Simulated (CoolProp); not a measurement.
A single-stage vapour-compression cycle with the fluid: evaporating at 206.15 K (dew point), condensing at 275.15 K (bubble point), superheat 10 K, subcooling 5 K, compressor efficiency 0.6, no pressure losses. The same conditions are run with several fluids, on thermodynamics alone (safety and materials aside).

The numbers come from the reference Helmholtz-energy equation of state of each fluid (CHF3 (R23): Penoncello 2003; ammonia: Gao 2020; R1123: Akasaka 2020; dimethyl ether: Wu 2011) in CoolProp.

```csv
fluid,cooling COP,pressure ratio,discharge temperature (K),refrigerating effect (kJ/kg),volumetric capacity (kJ/m³)
CHF3 (R23),___,___,392.2,143,___
ammonia,1.25,34.2,___,1200,154
R1123,1.30,15.4,___,150,524
dimethyl ether,1.41,27.7,402.6,381,101
```

Q: Some entries are withheld; supply them.

A: 
- CHF3 (R23), cooling COP: 1.17
- CHF3 (R23), pressure ratio: 11.7
- CHF3 (R23), volumetric capacity (kJ/m³): 1330
- ammonia, discharge temperature (K): 629.3
- R1123, discharge temperature (K): 364.3
